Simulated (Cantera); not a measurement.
# Reactions in the system Cl-Fe-H-N

Cantera with NASA thermochemical tables; ideal gases at 1 bar, condensed phases pure. Values are per mole of reaction as written; species without (g) are pure solids or liquids, kept so even where they would boil at 1 bar.

2 NH4Cl + 2 FeCl2 ⇌ 2 FeCl3(g) + 8 H(g) + N2(g)

```csv
T (K),ΔH° (kJ),ΔS° (J/K),ΔG° (kJ),log10 K
300,2550.6,1372.1,2138.9,-372.42
525,2543.3,1356.6,1831.1,-182.18
550,2543.4,1356.8,1797.2,-170.68
575,2543.4,1356.8,1763.2,-160.17
600,2543.2,1356.5,1729.3,-150.55
625,2542.9,1356.0,1695.4,-141.69
650,2542.4,1355.3,1661.5,-133.52
675,2541.8,1354.3,1627.6,-125.95
700,2541.1,1353.2,1593.8,-118.93
725,2540.2,1352.0,1560.0,-112.39
750,2539.1,1350.6,1526.2,-106.29
775,2537.9,1349.0,1492.5,-100.59
```

3 H2(g) + 2 FeCl3 ⇌ 6 HCl(g) + 2 Fe

```tsv
T (K)	ΔH° (kJ)	ΔS° (J/K)	ΔG° (kJ)	log10 K	condensed phases
300	244.9	499.0	95.2	-16.57	FeCl3(s), Fe(α)
525	228.2	458.7	-12.6	1.25	FeCl3(s), Fe(α)
550	225.8	454.3	-24.0	2.28	FeCl3(s), Fe(α)
575	223.5	450.1	-35.3	3.21	FeCl3(s), Fe(α)
600	134.5	296.0	-43.1	3.75	FeCl3(l), Fe(α)
625	131.7	291.3	-50.4	4.21	FeCl3(l), Fe(α)
650	128.8	286.9	-57.7	4.63	FeCl3(l), Fe(α)
675	126.1	282.8	-64.8	5.01	FeCl3(l), Fe(α)
700	123.4	278.8	-71.8	5.36	FeCl3(l), Fe(α)
725	120.7	275.0	-78.7	5.67	FeCl3(l), Fe(α)
750	118.1	271.5	-85.5	5.96	FeCl3(l), Fe(α)
775	115.5	268.1	-92.3	6.22	FeCl3(l), Fe(α)
```
